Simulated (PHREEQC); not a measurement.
Part of a PHREEQC output (ion-association model, phreeqc.dat) (species under 1e-09 mol/kgw left out):

```
Initial solution 1.

-----------------------------Solution composition------------------------------

	Elements           Molality       Moles

	Cu(2)             1.500e-01   1.500e-01
	K                 5.600e-04   5.600e-04
	S(6)              1.518e-01   1.518e-01

----------------------------Description of solution----------------------------

                                       pH  =   3.095      Charge balance
                                       pe  =   4.000
    Specific Conductance (µS/cm,  25°C)  = 11847
                        Density (g/cm³)  =   1.02070
                               Volume (L)  =   1.00337
                        Activity of water  =   0.996
                 Ionic strength (mol/kgw)  =   2.968e-01
                       Mass of water (kg)  =   1.000e+00
                 Total alkalinity (eq/kg)  =  -3.000e-03
                       Temperature (°C)  =  25.00
                  Electrical balance (eq)  =  -1.068e-12
 Percent error, 100*(Cat-|An|)/(Cat+|An|)  =  -0.00
                               Iterations  =   9
                                  Total H  = 1.110154e+02
                                  Total O  = 5.611334e+01

----------------------------Distribution of species----------------------------

                                               Log       Log       Log    mole V
   Species          Molality    Activity  Molality  Activity     Gamma  cm³/mol

   H+              1.026e-03   8.029e-04    -2.989    -3.095    -0.106      0.00
   H2O             5.551e+01   9.961e-01     1.744    -0.002     0.000     18.07
Cu(2)         1.500e-01
   CuSO4           7.612e-02   8.150e-02    -1.119    -1.089     0.030     13.09
   Cu+2            7.388e-02   2.151e-02    -1.131    -1.667    -0.536    -25.63
   CuOH+           3.874e-07   2.668e-07    -6.412    -6.574    -0.162     (0)
   Cu2(OH)2+2      1.075e-07   3.115e-08    -6.969    -7.507    -0.538     (0)
K             5.600e-04
   K+              4.986e-04   3.399e-04    -3.302    -3.469    -0.166      9.42
   KSO4-           6.138e-05   4.433e-05    -4.212    -4.353    -0.141     34.59
S(6)          1.518e-01
   CuSO4           7.612e-02   8.150e-02    -1.119    -1.089     0.030     13.09
   SO4-2           7.363e-02   1.856e-02    -1.133    -1.731    -0.598     16.45
   HSO4-           1.975e-03   1.449e-03    -2.705    -2.839    -0.134     40.74
   KSO4-           6.138e-05   4.433e-05    -4.212    -4.353    -0.141     34.59

------------------------------Saturation indices-------------------------------

  Phase               SI** log IAP   log K(298 K,   1 atm)

  H2(g)           -14.24    -17.34   -3.10  H2
  H2O(g)           -1.50     -0.00    1.50  H2O
  O2(g)           -54.81    -57.70   -2.89  O2

**For a gas, SI = log10(fugacity). Fugacity = pressure * phi / 1 atm.
  For ideal gases, phi = 1.
```

Question: What share of the K does its main species hold, and what mean charge does dissolved K carry?

Answer: K+ holds 89 % of the K; over all its species the charge per K is 0.78.

This is a speciation only: nothing precipitates in the calculation. Rows of some solids may be left out of the saturation table. The pe isn't typed and stays at its default of 4, so the indices of metals, sulfur and redox gases mean little.
